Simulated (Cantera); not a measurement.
Gas activation for diamond growth

An isothermal, constant-pressure homogeneous reactor starts with CH₄ : H₂ : O₂ : H₂O = 0.0042 : 1 : 0.013 : 0.008 (molar parts), at 3023 K and 0.170 bar.

Model: GRI-Mech 3.0 (53 species, 325 reactions), integrated in Cantera. Above 3000 K some thermodynamic fits are extrapolated.

| t (s) | x CH₄ | x H₂ | x O₂ | x CH₂CO | x O | x H₂O₂ | x CO₂ |
|---|---|---|---|---|---|---|---|
| 0.000200 | 0.000227 | 0.885 | 6.54e-7 | 5.79e-7 | 5.11e-5 | 1.62e-10 | 8.34e-6 |
| 0.000492 | 2.48e-5 | 0.857 | 1.14e-6 | 9.26e-8 | 9.30e-5 | 2.06e-10 | 1.48e-5 |
| 0.00121 | 2.85e-10 | 0.803 | 2.68e-6 | 1.53e-12 | 0.000220 | 3.08e-10 | 1.55e-5 |
| 0.00298 | 3.72e-12 | 0.720 | 6.84e-6 | <1e-12 | 0.000559 | 4.41e-10 | 1.49e-5 |
| 0.00733 | 1.03e-12 | 0.654 | 1.19e-5 | <1e-12 | 0.000980 | 5.17e-10 | 1.42e-5 |
| 0.0180 | <1e-12 | 0.641 | 1.32e-5 | <1e-12 | 0.00108 | 5.29e-10 | 1.41e-5 |
| 0.0444 | <1e-12 | 0.641 | 1.32e-5 | <1e-12 | 0.00109 | 5.29e-10 | 1.41e-5 |
| 0.109 | <1e-12 | 0.641 | 1.32e-5 | <1e-12 | 0.00109 | 5.29e-10 | 1.41e-5 |
| 0.269 | <1e-12 | 0.641 | 1.32e-5 | <1e-12 | 0.00109 | 5.29e-10 | 1.41e-5 |
| 0.661 | <1e-12 | 0.641 | 1.32e-5 | <1e-12 | 0.00109 | 5.29e-10 | 1.41e-5 |
| 1.63 | <1e-12 | 0.641 | 1.32e-5 | <1e-12 | 0.00109 | 5.29e-10 | 1.41e-5 |
| 4.00 | <1e-12 | 0.641 | 1.32e-5 | <1e-12 | 0.00109 | 5.29e-10 | 1.41e-5 |
x: mole fraction; the columns are a selection and need not sum to one.

Equilibrium at this temperature and pressure: CH₄ <1e-12, H₂ 0.641, O₂ 1.32e-5, CH₂CO <1e-12, O 0.00109, H₂O₂ 5.29e-10, CO₂ 1.41e-5 (gas phase only).
